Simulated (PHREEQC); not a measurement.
Alkaline etch or developer (model solution)

Make-up at 20 °C: 44 mmol/kgw KOH, 5.7 mmol/kgw K2SiO3 and 14 mmol/kgw (CH3)4NCl. Closed to the air; pH follows from the charge balance.

Computed with PHREEQC (ion-association model, phreeqc.dat).

**Question.** Give the saturation index SI = log(IAP/K) of SiO2(a) (SiO2), Quartz (SiO2), Chalcedony (SiO2), Sylvite (KCl), before anything precipitates. Which could form?

**Answer.** SiO2(a) -2.60; Quartz -1.29; Chalcedony -1.74; Sylvite -4.19. All of them are undersaturated. (pH 12.74.)

(CH3)4N+ isn't in the database: it is added as a free cation with an ion size of 4 Å.
